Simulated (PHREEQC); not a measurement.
Predominance of As at 25 °C: total As 0.001 mol/kgw, in an inert sodium salt; pH is set by adding NaOH or an inert acid, and the ionic strength runs from 0.10 to 0.25 mol/kgw over the map. No CO2 enters from the air. The second axis is pe, inside the stability field of water, with full redox equilibrium. Only these solids could form: Arsenolite, As_native.  Each point names the form that holds most of the As.

Computed with PHREEQC (ion-association model, wateq4f.dat).

At pe = 10, how does the predominant form change with pH (grid from 1 to 10, step 1)?

H3AsO4 (aq) at pH 1 to 2; H2AsO4- at pH 3 to 6; HAsO4-2 at pH 7 to 10.

At pe = 9, how does the predominant form change with pH (grid from 1 to 11, step 1)?

H3AsO4 (aq) at pH 1 to 2; H2AsO4- at pH 3 to 6; HAsO4-2 at pH 7 to 11.

Phases and species missing from the database can't appear, and slow reactions may keep a real system off this map.
